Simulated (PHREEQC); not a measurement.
PHREEQC input (ion-association model, wateq4f.dat):

```
SOLUTION 1
  temp 20
  units mol/kgw
  pH 7 charge
  Cl 0.6488
  Na 0.047
  K 0.0018
END
```

Output (species under 1e-08 mol/kgw left out):

```
Initial solution 1.

-----------------------------Solution composition------------------------------

	Elements           Molality       Moles

	Cl                6.488e-01   6.488e-01
	K                 1.800e-03   1.800e-03
	Na                4.700e-02   4.700e-02

----------------------------Description of solution----------------------------

                                       pH  =   0.343      Charge balance
                                       pe  =   4.000
                        Activity of water  =   0.978
                 Ionic strength (mol/kgw)  =   6.488e-01
                       Mass of water (kg)  =   1.000e+00
                 Total alkalinity (eq/kg)  =  -6.000e-01
                       Temperature (°C)  =  20.00
                  Electrical balance (eq)  =   6.860e-11
 Percent error, 100*(Cat-|An|)/(Cat+|An|)  =   0.00
                               Iterations  =  10
                                  Total H  = 1.116124e+02
                                  Total O  = 5.550622e+01

----------------------------Distribution of species----------------------------

                                               Log       Log       Log    mole V
   Species          Molality    Activity  Molality  Activity     Gamma  cm³/mol

   H+              6.000e-01   4.544e-01    -0.222    -0.343    -0.121      0.00
   H2O             5.551e+01   9.779e-01     1.744    -0.010     0.000     18.05
Cl            6.488e-01
   Cl-             6.488e-01   4.075e-01    -0.188    -0.390    -0.202     (0)
K             1.800e-03
   K+              1.800e-03   1.130e-03    -2.745    -2.947    -0.202     (0)
Na            4.700e-02
   Na+             4.700e-02   3.331e-02    -1.328    -1.477    -0.149     (0)

------------------------------Saturation indices-------------------------------

  Phase               SI** log IAP   log K(293 K,   1 atm)

  H2(g)            -8.69    -11.81   -3.13  H2
  H2O(g)           -1.65     -0.01    1.64  H2O
  Halite           -3.44     -1.87    1.57  NaCl
  O2(g)           -67.56    -70.41   -2.85  O2

**For a gas, SI = log10(fugacity). Fugacity = pressure * phi / 1 atm.
  For ideal gases, phi = 1.
```

No solid was allowed to form. Rows of some solids may be left out of the saturation table. The pe isn't typed and stays at its default of 4, so the indices of metals, sulfur and redox gases mean little.
